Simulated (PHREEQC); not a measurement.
PHREEQC input (ion-association model, phreeqc.dat):

```
SOLUTION 1
  temp 25
  units mol/kgw
  pH 7 charge
  N(5) 0.305
  Al 0.035
  Cl 0.146
  Zn 0.1743
  S(6) 0.0013
END
```

Output:

```
Initial solution 1.

-----------------------------Solution composition------------------------------

	Elements           Molality       Moles

	Al                3.500e-02   3.500e-02
	Cl                1.460e-01   1.460e-01
	N(5)              3.050e-01   3.050e-01
	S(6)              1.300e-03   1.300e-03
	Zn                1.743e-01   1.743e-01

----------------------------Description of solution----------------------------

                                       pH  =   3.507      Charge balance
                                       pe  =   4.000
    Specific Conductance (µS/cm,  25°C)  = 31542
                        Density (g/cm³)  =   1.02698
                               Volume (L)  =   1.00933
                        Activity of water  =   0.989
                 Ionic strength (mol/kgw)  =   7.038e-01
                       Mass of water (kg)  =   1.000e+00
                 Total alkalinity (eq/kg)  =  -2.831e-15
                       Temperature (°C)  =  25.00
                  Electrical balance (eq)  =  -7.255e-16
 Percent error, 100*(Cat-|An|)/(Cat+|An|)  =  -0.00
                               Iterations  =  12
                                  Total H  = 1.110133e+02
                                  Total O  = 5.642683e+01

----------------------------Distribution of species----------------------------

                                               Log       Log       Log    mole V
   Species          Molality    Activity  Molality  Activity     Gamma  cm³/mol

   H+              4.128e-04   3.111e-04    -3.384    -3.507    -0.123      0.00
   OH-             5.314e-11   3.218e-11   -10.275   -10.492    -0.218     -2.58
   H2O             5.551e+01   9.890e-01     1.744    -0.005     0.000     18.07
Al            3.500e-02
   Al+3            3.391e-02   2.653e-03    -1.470    -2.576    -1.107    -40.22
   AlSO4+          6.803e-04   4.382e-04    -3.167    -3.358    -0.191     (0)
   AlOH+2          4.084e-04   8.380e-05    -3.389    -4.077    -0.688    -26.60
   Al(OH)2+        3.103e-06   2.088e-06    -5.508    -5.680    -0.172     (0)
   Al(SO4)2-       1.124e-06   7.238e-07    -5.949    -6.140    -0.191     (0)
   AlHSO4+2        3.822e-08   1.209e-08    -7.418    -7.918    -0.500     (0)
   Al(OH)3         8.319e-10   9.782e-10    -9.080    -9.010     0.070     (0)
   Al(OH)4-        9.100e-12   5.862e-12   -11.041   -11.232    -0.191     (0)
Cl            1.460e-01
   Cl-             1.335e-01   8.385e-02    -0.875    -1.077    -0.202     18.81
   ZnCl+           1.115e-02   6.979e-03    -1.953    -2.156    -0.204    -16.05
   ZnCl2           5.210e-04   6.127e-04    -3.283    -3.213     0.070    102.03
   ZnCl3-          9.210e-05   5.764e-05    -4.036    -4.239    -0.204     12.28
   ZnCl4-2         1.270e-05   2.422e-06    -4.896    -5.616    -0.720    150.49
   ZnOHCl          2.321e-07   2.730e-07    -6.634    -6.564     0.070     (0)
H(0)          1.165e-18
   H2              5.825e-19   6.850e-19   -18.235   -18.164     0.070     28.61
N(5)          3.050e-01
   NO3-            3.050e-01   1.779e-01    -0.516    -0.750    -0.234     30.31
O(0)          0.000e+00
   O2              0.000e+00   0.000e+00   -56.131   -56.061     0.070     30.40
S(6)          1.300e-03
   AlSO4+          6.803e-04   4.382e-04    -3.167    -3.358    -0.191     (0)
   ZnSO4           3.220e-04   3.786e-04    -3.492    -3.422     0.070     21.71
   SO4-2           2.923e-04   5.223e-05    -3.534    -4.282    -0.748     17.56
   HSO4-           2.106e-06   1.580e-06    -5.676    -5.801    -0.125     40.98
   Al(SO4)2-       1.124e-06   7.238e-07    -5.949    -6.140    -0.191     (0)
   Zn(SO4)2-2      5.083e-07   1.607e-07    -6.294    -6.794    -0.500     -4.85
   AlHSO4+2        3.822e-08   1.209e-08    -7.418    -7.918    -0.500     (0)
Zn            1.743e-01
   Zn+2            1.622e-01   3.092e-02    -0.790    -1.510    -0.720    -24.09
   ZnCl+           1.115e-02   6.979e-03    -1.953    -2.156    -0.204    -16.05
   ZnCl2           5.210e-04   6.127e-04    -3.283    -3.213     0.070    102.03
   ZnSO4           3.220e-04   3.786e-04    -3.492    -3.422     0.070     21.71
   ZnCl3-          9.210e-05   5.764e-05    -4.036    -4.239    -0.204     12.28
   ZnCl4-2         1.270e-05   2.422e-06    -4.896    -5.616    -0.720    150.49
   Zn(SO4)2-2      5.083e-07   1.607e-07    -6.294    -6.794    -0.500     -4.85
   ZnOHCl          2.321e-07   2.730e-07    -6.634    -6.564     0.070     (0)
   ZnOH+           1.438e-07   1.078e-07    -6.842    -6.967    -0.125     (0)
   Zn(OH)2         3.347e-12   3.935e-12   -11.475   -11.405     0.070     (0)
   Zn(OH)3-        5.276e-20   3.957e-20   -19.278   -19.403    -0.125     (0)
   Zn(OH)4-2       6.304e-29   1.994e-29   -28.200   -28.700    -0.500     (0)

------------------------------Saturation indices-------------------------------

  Phase               SI** log IAP   log K(298 K,   1 atm)

  Al(OH)3(a)       -2.87      7.93   10.80  Al(OH)3
  Gibbsite         -0.18      7.93    8.11  Al(OH)3
  H2(g)           -15.06    -18.16   -3.10  H2
  H2O(g)           -1.51     -0.00    1.50  H2O
  O2(g)           -53.17    -56.06   -2.89  O2
  Zn(OH)2(e)       -6.01      5.49   11.50  Zn(OH)2

**For a gas, SI = log10(fugacity). Fugacity = pressure * phi / 1 atm.
  For ideal gases, phi = 1.
```

Precipitation was switched off in this run. Caution: at this ionic strength the ion-association model is outside its range; a Pitzer model would be the better tool where its parameters exist. Complexes and solids missing from the database can't appear. Rows of some solids may be left out of the saturation table. The pe isn't typed and stays at its default of 4, so the indices of metals, sulfur and redox gases mean little.
